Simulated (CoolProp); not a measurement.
A single-stage vapour-compression cycle with the fluid: evaporating at 327.15 K (dew point), condensing at 396.15 K (bubble point), superheat 10 K, subcooling 5 K, compressor efficiency 0.7, no pressure losses. The same conditions are run with several fluids, on thermodynamics alone (safety and materials aside).

Computed with CoolProp (reference Helmholtz-energy equation of state of each fluid (cis-2-butene: Lemmon 2005; ethanol: Schroeder 2014; 1,2-dichloroethane: Thol 2015; water: Wagner 2002; R1234ze(Z): Akasaka 2019)).

Task: Rank cis-2-butene, ethanol, 1,2-dichloroethane, water, R1234ze(Z) by cooling COP, highest first.

Result: 1,2-dichloroethane (2.82), ethanol (2.80), water (2.55), cis-2-butene (2.23), R1234ze(Z) (2.10)

```csv
fluid,pressure ratio,discharge temperature (K),refrigerating effect (kJ/kg),volumetric capacity (kJ/m³)
cis-2-butene,4.41,413.0,208,2310
ethanol,13.2,483.1,708,419
"1,2-dichloroethane",8.34,442.9,261,340
water,14.5,755.1,2120,206
R1234ze(Z),4.90,412.2,99.7,2010
```
